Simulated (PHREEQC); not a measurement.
A solution holds 0.68 mol/kgw NH3, 0.0028 mol/kgw Na2SiO3 and 0.0047 mol/kgw (CH3)4NCl, at 25 °C. Closed to the air; pH follows from the charge balance.

Model: ion-association model, phreeqc.dat, run in PHREEQC.

Each row changes one thing in this solution. Precipitation was switched off in this run.

```tsv
case	pH	ionic strength (mol/kgw)	NH4+ (mol/kgw)
as made	11.69	0.0132	0.00277
Na2SiO3 from 0.0028 to 0.0056 mol/kgw	11.81	0.0184	0.00213
temperature from 25 to 40 °C	11.24	0.0133	0.00287
Na2SiO3 left out	11.54	0.00851	0.00381
NH3 replaced by (NH4)2HPO4 at the same molality	8.05	2.00	1.33
Na2SiO3 replaced by NaHF2 at the same molality	11.38	0.0130	0.00553
```

The ionic strength passes 0.7 mol/kgw, the rough limit of the ion-association models, in NH3 replaced by (NH4)2HPO4 at the same molality. Complexes and solids missing from the database can't appear. Some of these states are supersaturated (in SiO2(a), Quartz (slow to form), for instance). (CH3)4N+ isn't in the database: it is added as a free cation with an ion size of 4 Å. At this temperature some constants are extrapolated from 25 °C, and those without enthalpy data are left unchanged.
